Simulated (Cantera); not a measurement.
An isothermal, constant-pressure homogeneous reactor starts with CH4 : H2O = 1 : 1.5 (molar parts), at 1700 K and 315 Torr. Integrator tolerance rtol = 1e-08.

Model: GRI-Mech 3.0 (53 species, 325 reactions), integrated in Cantera.

Q: What does this change do: temperature 1700 to 1325 K?

A: 
| quantity | before | after |
|---|---|---|
| x(CH4) at 70.0 s | 1.34e-6 (gas-phase equilibrium 5.90e-8) | 0.157 (gas-phase equilibrium 5.71e-6) |
| x(H2O) at 70.0 s | 0.102 (gas-phase equilibrium 0.102) | 0.469 (gas-phase equilibrium 0.0956) |
| x(O) at 70.0 s | 3.26e-10 (gas-phase equilibrium 3.26e-10) | <1e-12 (gas-phase equilibrium <1e-12) |
| x(CH2CO) at 70.0 s | 3.26e-11 (gas-phase equilibrium 1.44e-12) | 1.56e-5 (gas-phase equilibrium 6.65e-12) |
| x(H2O2) at 70.0 s | <1e-12 (gas-phase equilibrium <1e-12) | <1e-12 (gas-phase equilibrium <1e-12) |
